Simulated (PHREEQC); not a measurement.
Reverse-osmosis permeate

A made-up water analysis in mg/kgw, 32 °C, pH 6.78, pe 8.8:

```csv
constituent,mg/kgw
Na,1.34
K,0.125
Ca,1.2
Mg,0.29
Cl,1.26
S(6) as SO4,1.09
Alkalinity as HCO3,5.2
B,0.000939
Si as SiO2,0.00578
```

Valence states are taken as typed.

The numbers come from PHREEQC with the ion-association model, phreeqc.dat.

Task: Give the saturation index SI = log(IAP/K) of Quartz (SiO2), Chalcedony (SiO2), before anything precipitates. Which could form?

Result: Quartz -3.14; Chalcedony -3.55. All of them are undersaturated. (pH 6.78.)
